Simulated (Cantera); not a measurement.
Charge: 1 mol CHF₃, 15 mol H₂, equilibrated at 1.00 Torr.

These are equilibrium values from Cantera (NASA tables, ideal gas, pure condensed phases), not measurements of a reactor. Candidate condensed phases: C, C₆H₆, C₇H₈, C₈H₁₈; 95 gas species. Equilibrium is a limit: real reactors are often held back by kinetics, nucleation or transport. All values below are at 1225 K.

Base state: H₂ 0.824, HF 0.176, CH₄ 1.19e-5 (mole fractions); condensed: C(graphite).

### Question
What changes in the equilibrium state with this change: H₂ from 15 to 0.35 mol?

### Answer
| species | before | after |
|---|---|---|
| HF | 0.176 | 0.840 |
| CF₄ | <1e-9 | 0.160 |
| H₂ | 0.824 | <1e-9 |
| CH₄ | 1.19e-5 | <1e-9 |
| C(graphite), mol | 1.000 | 0.675 |
Gases not in the tables: C₂F₆ and larger saturated fluorocarbons.

### Question
What changes in the equilibrium state with this change: CHF₃ replaced by C₂F₆?

### Answer
```
species            before    after
----------------  -------  -------
H₂                  0.824    0.667
HF                  0.176    0.333
CH₄               1.19e-5  7.78e-6
C(graphite), mol    1.000     2.00
```
The feed counts by its element totals alone.
